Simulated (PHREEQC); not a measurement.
Synthetic water in mg/L, 20 °C, pH 5.97, pe 11.1:

```tsv
constituent	mg/L
Na	2.11
K	0.0239
Ca	1.72
Mg	1.03
Cl	5.62
S(6) as SO4	0.575
Alkalinity as HCO3	6.09
Br	0.00764
Zn	0.0172
Ba	0.284
Cd	0.129
```

Valence states are taken as typed.

All values are PHREEQC results (ion-association model, phreeqc.dat), not measurements.

Each row changes one thing in this solution. No solid was allowed to form.

```
case                                              CO2 (mol/kgw)  HCO3- (mol/kgw)  CaHCO3+ (mol/kgw)  MgHCO3+ (mol/kgw)  MgSO4 (mol/kgw)  CaSO4 (mol/kgw)  SI of Barite (BaSO4)  SI of Otavite (CdCO3)
------------------------------------------------  -------------  ---------------  -----------------  -----------------  ---------------  ---------------  --------------------  ---------------------
as made                                                0.000255         0.000101            4.64e-8            4.49e-8          4.31e-8          3.64e-8                 -1.10                  -2.30
pH from 5.97 to 6.97 at the same alkalinity             2.52e-5          9.96e-5            4.59e-8            4.44e-8          4.32e-8          3.64e-8                 -1.10                  -1.30
Mg from 1.03 to 3.09 mg/L                              0.000253         0.000101            4.56e-8            1.32e-7          1.23e-7          3.47e-8                 -1.12                  -2.31
temperature from 20 to 5 °C at the same typed pH       0.000347         0.000101            3.16e-8            4.39e-8          2.85e-8          3.24e-8                 -0.93                  -2.48
Alkalinity from 6.09 to 18.3 mg/L                      0.000758         0.000301            1.37e-7            1.32e-7          4.22e-8          3.55e-8                 -1.11                  -1.83
```

Species that the database lacks are ignored. Constants without temperature data keep their 25 °C values here.
